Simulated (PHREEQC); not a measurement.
## Phosphoric acid bath: an equilibrium model

Dissolve 0.019 mol/kgw H3PO4 and 2e-05 mol/kgw H4SiO4 at 25 °C. Closed to the air; pH follows from the charge balance.

The numbers come from PHREEQC with the ion-association model, phreeqc.dat.

### Question
Give the saturation index SI = log(IAP/K) of SiO2(a) (SiO2), Quartz (SiO2), Chalcedony (SiO2), before anything precipitates. Which could form?

### Answer
SiO2(a) -1.99; Quartz -0.72; Chalcedony -1.15. All of them are undersaturated. (pH 2.08.)
